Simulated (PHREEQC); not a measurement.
Part of a PHREEQC output (ion-association model, phreeqc.dat) (species under 1e-09 mol/kgw left out):

```
Initial solution 1.

-----------------------------Solution composition------------------------------

	Elements           Molality       Moles

	K                 1.340e-02   1.340e-02
	S(6)              6.700e-03   6.700e-03

----------------------------Description of solution----------------------------

                                       pH  =   7.173      Charge balance
                                       pe  =   4.000
    Specific Conductance (µS/cm,  18°C)  = 1470
                        Density (g/cm³)  =   0.99955
                               Volume (L)  =   1.00162
                        Activity of water  =   1.000
                 Ionic strength (mol/kgw)  =   1.949e-02
                       Mass of water (kg)  =   1.000e+00
                 Total alkalinity (eq/kg)  =  -3.704e-16
                       Temperature (°C)  =  18.00
                  Electrical balance (eq)  =   5.218e-11
 Percent error, 100*(Cat-|An|)/(Cat+|An|)  =   0.00
                               Iterations  =   3
                                  Total H  = 1.110124e+02
                                  Total O  = 5.553302e+01

----------------------------Distribution of species----------------------------

                                               Log       Log       Log    mole V
   Species          Molality    Activity  Molality  Activity     Gamma  cm³/mol

   OH-             9.963e-08   8.664e-08    -7.002    -7.062    -0.061     -4.32
   H+              7.534e-08   6.717e-08    -7.123    -7.173    -0.050      0.00
   H2O             5.551e+01   9.997e-01     1.744    -0.000     0.000     18.04
K             1.340e-02
   K+              1.310e-02   1.140e-02    -1.883    -1.943    -0.060      8.85
   KSO4-           3.032e-04   2.662e-04    -3.518    -3.575    -0.056     33.99
S(6)          6.700e-03
   SO4-2           6.397e-03   3.767e-03    -2.194    -2.424    -0.230     13.84
   KSO4-           3.032e-04   2.662e-04    -3.518    -3.575    -0.056     33.99
   HSO4-           2.429e-08   2.121e-08    -7.615    -7.673    -0.059     39.83

------------------------------Saturation indices-------------------------------

  Phase               SI** log IAP   log K(291 K,   1 atm)

  H2(g)           -22.38    -25.46   -3.08  H2
  H2O(g)           -1.69     -0.00    1.69  H2O
  O2(g)           -40.93    -43.76   -2.84  O2

**For a gas, SI = log10(fugacity). Fugacity = pressure * phi / 1 atm.
  For ideal gases, phi = 1.
```

Q: What share of the K does its main species hold, and what mean charge does dissolved K carry?

A: K+ holds 98 % of the K; over all its species the charge per K is 0.95.

No solid was allowed to form. Complexes and solids missing from the database can't appear. Rows of some solids may be left out of the saturation table. The pe isn't typed and stays at its default of 4, so the indices of metals, sulfur and redox gases mean little. Solids whose constants lack an enthalpy keep their 25 °C log K in the table.
